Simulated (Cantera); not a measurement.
A perfectly stirred reactor is fed with C2H4 : O2 : N2 = 0.0077 : 0.0024 : 1 (molar parts), equivalence ratio 9.6, at 0.987 atm; it is held at 1523 K, and followed from long to short residence time.

Computed with Cantera and GRI-Mech 3.0 (53 species, 325 reactions). GRI-Mech 3.0 was tuned for natural gas; its chemistry of ethylene as a main component is partial and can be far from experiment. GRI-Mech 3.0 stops at C3 and has no aromatics, soot or wall deposition, so with more carbon than oxygen in the feed, carbon stays in small species such as C2H2 where larger ones or solid carbon would form.

What does this change do: 0.0019 parts H2O added?


```json
[
 {"quantity": "x(C2H4) at τ = 0.400 s", "before": "0.000108", "after": "0.000109"},
 {"quantity": "x(O2) at τ = 0.400 s", "before": "8.99e-5", "after": "9.17e-5"},
 {"quantity": "x(CO2) at τ = 0.400 s", "before": "0.000170", "after": "0.000266"},
 {"quantity": "x(O) at τ = 0.400 s", "before": "3.65e-9", "after": "3.69e-9"},
 {"quantity": "x(NO) at τ = 0.400 s", "before": "6.52e-8", "after": "6.77e-8"},
 {"quantity": "x(C2H4) at τ = 9.80 ms", "before": "0.000710", "after": "0.000715"},
 {"quantity": "x(O2) at τ = 9.80 ms", "before": "0.000447", "after": "0.000457"},
 {"quantity": "x(CO2) at τ = 9.80 ms", "before": "0.000137", "after": "0.000153"},
 {"quantity": "x(O) at τ = 9.80 ms", "before": "1.11e-7", "after": "1.11e-7"},
 {"quantity": "x(NO) at τ = 9.80 ms", "before": "3.97e-7", "after": "3.74e-7"}
]
```

What does this change do: 0.0034 parts H2 added?


| quantity | before | after |
|---|---|---|
| x(C2H4) at τ = 0.400 s | 0.000108 | 0.000105 |
| x(O2) at τ = 0.400 s | 8.99e-5 | 8.54e-5 |
| x(CO2) at τ = 0.400 s | 0.000170 | 0.000127 |
| x(O) at τ = 0.400 s | 3.65e-9 | 3.65e-9 |
| x(NO) at τ = 0.400 s | 6.52e-8 | 3.79e-8 |
| x(C2H4) at τ = 9.80 ms | 0.000710 | 0.000683 |
| x(O2) at τ = 9.80 ms | 0.000447 | 0.000449 |
| x(CO2) at τ = 9.80 ms | 0.000137 | 0.000106 |
| x(O) at τ = 9.80 ms | 1.11e-7 | 1.11e-7 |
| x(NO) at τ = 9.80 ms | 3.97e-7 | 2.48e-7 |
